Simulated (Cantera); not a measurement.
Cantera run:

```python
import numpy as np
import cantera as ct

gas_names = """
    H2 NH3 N Li
""".split()
cond_names = """
    Li3N(s) Li(cr) Li(L)
""".split()


def load(file, names, dense=False):
    # The tables refer to 1 bar. Condensed volumes are neglected.
    table = {s.name: s for s in ct.Species.list_from_file(file)}
    out = []
    for n in names:
        d = dict(table[n].input_data)
        d["thermo"] = dict(d["thermo"], **{"reference-pressure": 1e5})
        if dense:
            d["equation-of-state"] = {"model": "constant-volume", "density": "1e6 g/cm^3"}
        out.append(ct.Species.from_dict(d))
    return out


species = {s.name: s for s in load("nasa_gas.yaml", gas_names) + load("nasa_condensed.yaml", cond_names)}
# Each term lists the table entries of one substance; the one whose range holds T is used.
reactions = {
    '2 Li3N + 3 H2(g) = 2 NH3(g) + 6 Li':
        [(-2, ['Li3N(s)']), (-3, ['H2']), (2, ['NH3']), (6, ['Li(cr)', 'Li(L)'])],
    'Li3N = N(g) + 3 Li(g)':
        [(-1, ['Li3N(s)']), (1, ['N']), (3, ['Li'])],
}


def pick(names, T):
    return next(species[n] for n in names if species[n].thermo.min_temp <= T <= species[n].thermo.max_temp)


results = []
for label, terms in reactions.items():
    print(label)
    print("     T/K   dH/kJ  dS/(J/K)   dG/kJ   log10 K")
    for T in [575, 625, 675, 725, 775, 825, 875, 925]:
        used = [(nu, pick(names, T)) for nu, names in terms]
        dH = sum(nu * s.thermo.h(T) for nu, s in used) / 1e6
        dS = sum(nu * s.thermo.s(T) for nu, s in used) / 1e3
        dG = dH - T * dS / 1e3
        logK = -dG * 1e6 / (ct.gas_constant * T * np.log(10))
        results.append((label, T, dH, dS, dG, logK, [s.name for _, s in used]))
        print(f"{T:8g} {dH:8.1f} {dS:8.1f} {dG:8.1f} {logK:8.2f}")
```

Result:

```
2 Li3N + 3 H2(g) = 2 NH3(g) + 6 Li
     T/K   dH/kJ  dS/(J/K)   dG/kJ   log10 K
     575    249.9     70.0    209.6   -19.04
     625    248.3     67.3    206.2   -17.23
     675    246.3     64.3    202.9   -15.70
     725    243.9     60.9    199.8   -14.39
     775    241.2     57.3    196.8   -13.26
     825    238.2     53.5    194.0   -12.28
     875    234.8     49.5    191.5   -11.43
     925    231.0     45.3    189.1   -10.68
Li3N = N(g) + 3 Li(g)
     T/K   dH/kJ  dS/(J/K)   dG/kJ   log10 K
     575   1113.1    503.2    823.7   -74.83
     625   1111.9    501.3    798.6   -66.74
     675   1110.5    499.1    773.6   -59.87
     725   1108.9    496.8    748.7   -53.94
     775   1107.1    494.4    723.9   -48.79
     825   1105.0    491.8    699.3   -44.27
     875   1102.7    489.1    674.8   -40.28
     925   1100.2    486.3    650.4   -36.73
```

Cantera with NASA thermochemical tables; ideal gases at 1 bar, condensed phases pure. Condensed species are held in their standard states even where they would react or evaporate.
